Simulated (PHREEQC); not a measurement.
PHREEQC input (ion-association model, wateq4f.dat):

```
SOLUTION 1
  temp 25
  units mol/kgw
  pH 7 charge
  Cl 0.11
  S(6) 0.008
  Li 0.0034
  Fe(3) 0.0042
END
```

Output (species under 1e-10 mol/kgw left out):

```
Initial solution 1.

-----------------------------Solution composition------------------------------

	Elements           Molality       Moles

	Cl                1.100e-01   1.100e-01
	Fe(3)             4.200e-03   4.200e-03
	Li                3.400e-03   3.400e-03
	S(6)              8.000e-03   8.000e-03

----------------------------Description of solution----------------------------

                                       pH  =   1.069      Charge balance
                                       pe  =   4.000
                        Activity of water  =   0.996
                 Ionic strength (mol/kgw)  =   1.223e-01
                       Mass of water (kg)  =   1.000e+00
                 Total alkalinity (eq/kg)  =  -1.184e-01
                       Temperature (°C)  =  25.00
                  Electrical balance (eq)  =  -1.201e-16
 Percent error, 100*(Cat-|An|)/(Cat+|An|)  =  -0.00
                               Iterations  =  18
                                  Total H  = 1.111225e+02
                                  Total O  = 5.553825e+01

----------------------------Distribution of species----------------------------

                                               Log       Log       Log    mole V
   Species          Molality    Activity  Molality  Activity     Gamma  cm³/mol

   H+              1.045e-01   8.539e-02    -0.981    -1.069    -0.088      0.00
   H2O             5.551e+01   9.961e-01     1.744    -0.002     0.000     18.07
Cl            1.100e-01
   Cl-             1.084e-01   8.121e-02    -0.965    -1.090    -0.125     (0)
   FeCl+2          1.202e-03   4.235e-04    -2.920    -3.373    -0.453     (0)
   FeCl2+          1.995e-04   1.536e-04    -3.700    -3.814    -0.113     (0)
   FeCl3           1.213e-06   1.248e-06    -5.916    -5.904     0.012     (0)
Fe(3)         4.200e-03
   FeCl+2          1.202e-03   4.235e-04    -2.920    -3.373    -0.453     (0)
   FeSO4+          1.123e-03   8.651e-04    -2.950    -3.063    -0.113     (0)
   Fe+3            1.063e-03   1.727e-04    -2.974    -3.763    -0.789     (0)
   FeHSO4+2        5.624e-04   1.978e-04    -3.250    -3.704    -0.454     (0)
   FeCl2+          1.995e-04   1.536e-04    -3.700    -3.814    -0.113     (0)
   FeOH+2          3.692e-05   1.300e-05    -4.433    -4.886    -0.453     (0)
   Fe(SO4)2-       1.123e-05   8.648e-06    -4.950    -5.063    -0.113     (0)
   FeCl3           1.213e-06   1.248e-06    -5.916    -5.904     0.012     (0)
   Fe2(OH)2+4      2.973e-07   4.552e-09    -6.527    -8.342    -1.815     (0)
   Fe(OH)2+        6.473e-08   5.023e-08    -7.189    -7.299    -0.110     (0)
Li            3.400e-03
   Li+             3.393e-03   2.661e-03    -2.469    -2.575    -0.106     (0)
   LiSO4-          6.889e-06   5.307e-06    -5.162    -5.275    -0.113     (0)
S(6)          8.000e-03
   HSO4-           4.973e-03   3.794e-03    -2.303    -2.421    -0.118     (0)
   SO4-2           1.312e-03   4.569e-04    -2.882    -3.340    -0.458     (0)
   FeSO4+          1.123e-03   8.651e-04    -2.950    -3.063    -0.113     (0)
   FeHSO4+2        5.624e-04   1.978e-04    -3.250    -3.704    -0.454     (0)
   Fe(SO4)2-       1.123e-05   8.648e-06    -4.950    -5.063    -0.113     (0)
   LiSO4-          6.889e-06   5.307e-06    -5.162    -5.275    -0.113     (0)

------------------------------Saturation indices-------------------------------

  Phase               SI** log IAP   log K(298 K,   1 atm)

  Fe(OH)2.7Cl.3     1.83     -1.21   -3.04  Fe(OH)2.7Cl0.3
  Fe(OH)3(a)       -5.45     -0.56    4.89  Fe(OH)3
  Goethite          0.44     -0.56   -1.00  FeOOH
  H2(g)           -10.14    -13.29   -3.15  H2
  H2O(g)           -1.51     -0.00    1.51  H2O
  Hematite          2.89     -1.12   -4.01  Fe2O3
  JarositeH        -7.25    -12.64   -5.39  (H3O)Fe3(SO4)2(OH)6
  Maghemite        -7.51     -1.12    6.39  Fe2O3
  O2(g)           -62.92    -65.81   -2.89  O2

**For a gas, SI = log10(fugacity). Fugacity = pressure * phi / 1 atm.
  For ideal gases, phi = 1.
```

Precipitation was switched off in this run. Saturation is exceeded, for instance for Hematite (slow to form), Goethite (slow to form); the values hold only as long as no solid forms. Rows of some solids may be left out of the saturation table. The pe isn't typed and stays at its default of 4, so the indices of metals, sulfur and redox gases mean little.
